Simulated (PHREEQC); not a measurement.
PHREEQC input (ion-association model, wateq4f.dat):

```
SOLUTION 1
  temp 20
  units mmol/kgw
  pH 7 charge
  N(5) 3.1
  Cl 8.9
  Ca 3.8
  K 1.3
END
```

Output:

```
Initial solution 1.

-----------------------------Solution composition------------------------------

	Elements           Molality       Moles

	Ca                3.800e-03   3.800e-03
	Cl                8.900e-03   8.900e-03
	K                 1.300e-03   1.300e-03
	N(5)              3.100e-03   3.100e-03

----------------------------Description of solution----------------------------

                                       pH  =   2.555      Charge balance
                                       pe  =   4.000
                        Activity of water  =   1.000
                 Ionic strength (mol/kgw)  =   1.580e-02
                       Mass of water (kg)  =   1.000e+00
                 Total alkalinity (eq/kg)  =  -3.100e-03
                       Temperature (°C)  =  20.00
                  Electrical balance (eq)  =   1.424e-10
 Percent error, 100*(Cat-|An|)/(Cat+|An|)  =   0.00
                               Iterations  =   7
                                  Total H  = 1.110155e+02
                                  Total O  = 5.551552e+01

----------------------------Distribution of species----------------------------

                                               Log       Log       Log    mole V
   Species          Molality    Activity  Molality  Activity     Gamma  cm³/mol

   H+              3.100e-03   2.786e-03    -2.509    -2.555    -0.046      0.00
   OH-             2.769e-12   2.436e-12   -11.558   -11.613    -0.056     (0)
   H2O             5.551e+01   9.997e-01     1.744    -0.000     0.000     18.05
Ca            3.800e-03
   Ca+2            3.800e-03   2.352e-03    -2.420    -2.628    -0.208     (0)
   CaOH+           1.575e-13   1.401e-13   -12.803   -12.854    -0.051     (0)
Cl            8.900e-03
   Cl-             8.900e-03   7.835e-03    -2.051    -2.106    -0.055     (0)
H(0)          1.152e-16
   H2              5.759e-17   5.780e-17   -16.240   -16.238     0.002     (0)
K             1.300e-03
   K+              1.300e-03   1.145e-03    -2.886    -2.941    -0.055     (0)
N(5)          3.100e-03
   NO3-            3.100e-03   2.721e-03    -2.509    -2.565    -0.057     (0)
O(0)          0.000e+00
   O2              0.000e+00   0.000e+00   -61.547   -61.545     0.002     (0)

------------------------------Saturation indices-------------------------------

  Phase               SI** log IAP   log K(293 K,   1 atm)

  H2(g)           -13.11    -16.24   -3.13  H2
  H2O(g)           -1.64     -0.00    1.64  H2O
  O2(g)           -58.69    -61.55   -2.85  O2
  Portlandite     -20.71      2.48   23.19  Ca(OH)2

**For a gas, SI = log10(fugacity). Fugacity = pressure * phi / 1 atm.
  For ideal gases, phi = 1.
```

No solid was allowed to form. Rows of some solids may be left out of the saturation table. The pe isn't typed and stays at its default of 4, so the indices of metals, sulfur and redox gases mean little.
